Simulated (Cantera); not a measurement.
An isothermal, constant-pressure homogeneous reactor starts with C2H4 : O2 : N2 = 0.03 : 0.0021 : 1 (molar parts), at 1298 K and 2.47 atm. Integrator tolerance rtol = 1e-08.

Cantera simulation using GRI-Mech 3.0 (53 species, 325 reactions); the numbers are that mechanism's predictions, not measurements. GRI-Mech 3.0 was tuned for natural gas; its chemistry of ethylene as a main component is partial and can be far from experiment. GRI-Mech 3.0 stops at C3 and has no aromatics, soot or wall deposition, so with more carbon than oxygen in the feed, carbon stays in small species such as C2H2 where larger ones or solid carbon would form.

Task: What does this change do: C2H4 0.03 to 0.007 parts?

Result: 
```json
[
 {"quantity": "x(C2H4) at 6.00 s", "before": "0.00335 (gas-phase equilibrium 0.000970)", "after": "0.000212 (gas-phase equilibrium 2.62e-5)"},
 {"quantity": "x(O2) at 6.00 s", "before": "<1e-12 (gas-phase equilibrium <1e-12)", "after": "8.75e-9 (gas-phase equilibrium <1e-12)"},
 {"quantity": "x(CO2) at 6.00 s", "before": "3.32e-5 (gas-phase equilibrium 2.70e-10)", "after": "9.73e-5 (gas-phase equilibrium 7.27e-10)"},
 {"quantity": "x(CH2) at 6.00 s", "before": "4.40e-12 (gas-phase equilibrium 1.69e-12)", "after": "2.76e-12 (gas-phase equilibrium <1e-12)"},
 {"quantity": "x(CO) at 6.00 s", "before": "0.00341 (gas-phase equilibrium 0.00397)", "after": "0.00302 (gas-phase equilibrium 0.00413)"},
 {"quantity": "x(C2H) at 6.00 s", "before": "9.05e-11 (gas-phase equilibrium 1.39e-11)", "after": "1.92e-11 (gas-phase equilibrium 1.43e-12)"}
]
```

Task: What does this change do: 0.071 parts H2 added?

Result: 
```tsv
quantity	before	after
x(C2H4) at 6.00 s	0.00335 (gas-phase equilibrium 0.000970)	0.00560 (gas-phase equilibrium 0.00129)
x(O2) at 6.00 s	<1e-12 (gas-phase equilibrium <1e-12)	<1e-12 (gas-phase equilibrium <1e-12)
x(CO2) at 6.00 s	3.32e-5 (gas-phase equilibrium 2.70e-10)	1.26e-5 (gas-phase equilibrium 6.29e-10)
x(CH2) at 6.00 s	4.40e-12 (gas-phase equilibrium 1.69e-12)	5.99e-12 (gas-phase equilibrium 1.95e-12)
x(CO) at 6.00 s	0.00341 (gas-phase equilibrium 0.00397)	0.00301 (gas-phase equilibrium 0.00378)
x(C2H) at 6.00 s	9.05e-11 (gas-phase equilibrium 1.39e-11)	3.09e-11 (gas-phase equilibrium 3.64e-12)
```
